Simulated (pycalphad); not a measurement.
All values are pycalphad results on the COST 507 light-alloy database (1999) (1 atm), not direct measurements. The database dates from 1999; later assessments differ in places, in temperatures and in the compounds included. Kinetics are ignored, which matters at the lower temperatures.

Molar enthalpy of Si-58.7Ti (at.%) in equilibrium (SER reference):

```tsv
T (K)	H (kJ/mol)	phases
2600	42.38	liquid
2480	37.78	liquid
2440	36.24	liquid
2400	34.70	liquid
2360	23.18	liquid + SI3TI5
2240	-2.17	SI3TI5 + liquid
2160	-16.64	SI3TI5 + SI4TI5
2120	-18.18	SI3TI5 + SI4TI5
2000	-22.74	SI3TI5 + SI4TI5
1880	-27.22	SI3TI5 + SI4TI5
1760	-31.61	SI3TI5 + SI4TI5
1640	-35.94	SI3TI5 + SI4TI5
1520	-40.16	SI3TI5 + SI4TI5
1400	-44.26	SI3TI5 + SI4TI5
1280	-48.23	SI3TI5 + SI4TI5
1160	-52.09	SI3TI5 + SI4TI5
1040	-55.83	SI4TI5 + SI3TI5
920	-59.46	SI4TI5 + SI3TI5
800	-62.98	SI4TI5 + SI3TI5
680	-66.38	SI4TI5 + SI3TI5
560	-69.66	SI4TI5 + SI3TI5
```

Cooling from 2400 K to 2160 K, across the freezing range, releases 51.3 kJ/mol, or 1290 J/g. The slope is 38 J/(mol K) in the liquid and 38 J/(mol K) just below the solidus, where it includes any heat of precipitation. Liquidus 2373 K, solidus 2193 K. Changes were sought between steps of 40 K, so a narrower field can be missed.

Database names, with the compositions (at.%) that they take in these runs: SI3TI5: Ti 60-62 Si 38-40; SI4TI5: Ti 56 Si 44.
